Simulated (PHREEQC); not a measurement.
PHREEQC input (ion-association model, wateq4f.dat):

```
SOLUTION 1
  temp 25
  units mmol/kgw
  pH 7 charge
  Cl 1.24
  Pb 0.62
  Br 0.78
  K 0.78
END
```

Output (species under 1e-10 mol/kgw left out):

```
Initial solution 1.

-----------------------------Solution composition------------------------------

	Elements           Molality       Moles

	Br                7.800e-04   7.800e-04
	Cl                1.240e-03   1.240e-03
	K                 7.800e-04   7.800e-04
	Pb                6.200e-04   6.200e-04

----------------------------Description of solution----------------------------

                                       pH  =   5.519      Charge balance
                                       pe  =   4.000
                        Activity of water  =   1.000
                 Ionic strength (mol/kgw)  =   2.551e-03
                       Mass of water (kg)  =   1.000e+00
                 Total alkalinity (eq/kg)  =   7.308e-15
                       Temperature (°C)  =  25.00
                  Electrical balance (eq)  =   9.654e-14
 Percent error, 100*(Cat-|An|)/(Cat+|An|)  =   0.00
                               Iterations  =   6
                                  Total H  = 1.110124e+02
                                  Total O  = 5.550622e+01

----------------------------Distribution of species----------------------------

                                               Log       Log       Log    mole V
   Species          Molality    Activity  Molality  Activity     Gamma  cm³/mol

   H+              3.185e-06   3.025e-06    -5.497    -5.519    -0.022      0.00
   OH-             3.500e-09   3.309e-09    -8.456    -8.480    -0.024     (0)
   H2O             5.551e+01   9.999e-01     1.744    -0.000     0.000     18.07
Br            7.800e-04
   Br-             7.594e-04   7.184e-04    -3.120    -3.144    -0.024     (0)
   PbBr+           2.055e-05   1.944e-05    -4.687    -4.711    -0.024     (0)
   PbBr2           6.528e-09   6.532e-09    -8.185    -8.185     0.000     (0)
Cl            1.240e-03
   Cl-             1.218e-03   1.151e-03    -2.914    -2.939    -0.024     (0)
   PbCl+           2.227e-05   2.106e-05    -4.652    -4.676    -0.024     (0)
   PbCl2           3.841e-08   3.844e-08    -7.416    -7.415     0.000     (0)
K             7.800e-04
   K+              7.800e-04   7.375e-04    -3.108    -3.132    -0.024     (0)
Pb            6.200e-04
   Pb+2            5.739e-04   4.595e-04    -3.241    -3.338    -0.097     (0)
   PbCl+           2.227e-05   2.106e-05    -4.652    -4.676    -0.024     (0)
   PbBr+           2.055e-05   1.944e-05    -4.687    -4.711    -0.024     (0)
   PbOH+           3.131e-06   2.962e-06    -5.504    -5.528    -0.024     (0)
   Pb2OH+3         5.024e-08   3.047e-08    -7.299    -7.516    -0.217     (0)
   PbCl2           3.841e-08   3.844e-08    -7.416    -7.415     0.000     (0)
   PbBr2           6.528e-09   6.532e-09    -8.185    -8.185     0.000     (0)
   Pb(OH)2         3.806e-10   3.809e-10    -9.419    -9.419     0.000     (0)

------------------------------Saturation indices-------------------------------

  Phase               SI** log IAP   log K(298 K,   1 atm)

  Cotunnite        -4.45     -9.22   -4.77  PbCl2
  H2(g)           -19.04    -22.19   -3.15  H2
  H2O(g)           -1.51     -0.00    1.51  H2O
  Litharge         -5.02      7.70   12.72  PbO
  Massicot         -5.21      7.70   12.91  PbO
  Minium          -31.55     42.14   73.69  Pb3O4
  O2(g)           -45.11    -48.00   -2.89  O2
  Pb(OH)2          -0.45      7.70    8.15  Pb(OH)2
  Pb2O(OH)2       -10.80     15.40   26.20  PbO:Pb(OH)2
  Pb2O3           -26.60     34.44   61.04  Pb2O3
  PbMetal         -15.61    -11.34    4.27  Pb
  PbO:0.3H2O       -5.28      7.70   12.98  PbO:0.33H2O
  Plattnerite     -22.56     26.74   49.30  PbO2

**For a gas, SI = log10(fugacity). Fugacity = pressure * phi / 1 atm.
  For ideal gases, phi = 1.
```

Precipitation was switched off in this run. Rows of some solids may be left out of the saturation table. The pe isn't typed and stays at its default of 4, so the indices of metals, sulfur and redox gases mean little.
